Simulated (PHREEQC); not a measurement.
PHREEQC input (ion-association model, wateq4f.dat):

```
SOLUTION 1
  temp 25
  units mol/kgw
  pH 7 charge
  Li 0.0072
  B 8.1e-05
END
```

Output (species under 1e-08 mol/kgw left out):

```
Initial solution 1.

-----------------------------Solution composition------------------------------

	Elements           Molality       Moles

	B                 8.100e-05   8.100e-05
	Li                7.200e-03   7.200e-03

----------------------------Description of solution----------------------------

                                       pH  =  11.813      Charge balance
                                       pe  =   4.000
                        Activity of water  =   1.000
                 Ionic strength (mol/kgw)  =   7.200e-03
                       Mass of water (kg)  =   1.000e+00
                 Total alkalinity (eq/kg)  =   7.200e-03
                       Temperature (°C)  =  25.00
                  Electrical balance (eq)  =  -8.674e-19
 Percent error, 100*(Cat-|An|)/(Cat+|An|)  =  -0.00
                               Iterations  =   9
                                  Total H  = 1.110197e+02
                                  Total O  = 5.551358e+01

----------------------------Distribution of species----------------------------

                                               Log       Log       Log    mole V
   Species          Molality    Activity  Molality  Activity     Gamma  cm³/mol

   OH-             7.119e-03   6.501e-03    -2.148    -2.187    -0.039     (0)
   H2O             5.551e+01   9.998e-01     1.744    -0.000     0.000     18.07
B             8.100e-05
   H2BO3-          8.080e-05   7.362e-05    -4.093    -4.133    -0.040     (0)
   H3BO3           1.966e-07   1.969e-07    -6.706    -6.706     0.001     (0)
Li            7.200e-03
   Li+             7.200e-03   6.611e-03    -2.143    -2.180    -0.037     (0)

------------------------------Saturation indices-------------------------------

  Phase               SI** log IAP   log K(298 K,   1 atm)

  H2(g)           -31.63    -34.78   -3.15  H2
  H2O(g)           -1.51     -0.00    1.51  H2O
  O2(g)           -19.94    -22.83   -2.89  O2

**For a gas, SI = log10(fugacity). Fugacity = pressure * phi / 1 atm.
  For ideal gases, phi = 1.
```

No solid was allowed to form. Rows of some solids may be left out of the saturation table. The pe isn't typed and stays at its default of 4, so the indices of metals, sulfur and redox gases mean little.
